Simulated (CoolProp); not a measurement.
The fluid at 298.15 K and 0.0195 MPa is compressed adiabatically to 0.0448 MPa with isentropic efficiency 0.7. The same conditions are run with several fluids, on thermodynamics alone (safety and materials aside).

Model: reference Helmholtz-energy equation of state of each fluid (n-perfluorohexane: Gao 2022; dry air: Lemmon 2000; R236FA: Pan 2012; R22: Kamei 1995; 1-butene: Lemmon 2005), in CoolProp. Blends and air are pseudo-pure fits.

Problem. Rank n-perfluorohexane, dry air, R236FA, R22, 1-butene by work (kJ/kg), highest first.

Solution. dry air (115), 1-butene (54.3), R22 (36.1), R236FA (19.8), n-perfluorohexane (8.61)

```
fluid              final temperature (K)  final density (kg/m³)
-----------------  ---------------------  ---------------------
n-perfluorohexane                  309.2                   6.10
dry air                            411.9                  0.379
R236FA                             322.1                   2.57
R22                                351.4                   1.33
1-butene                           332.8                  0.916
```
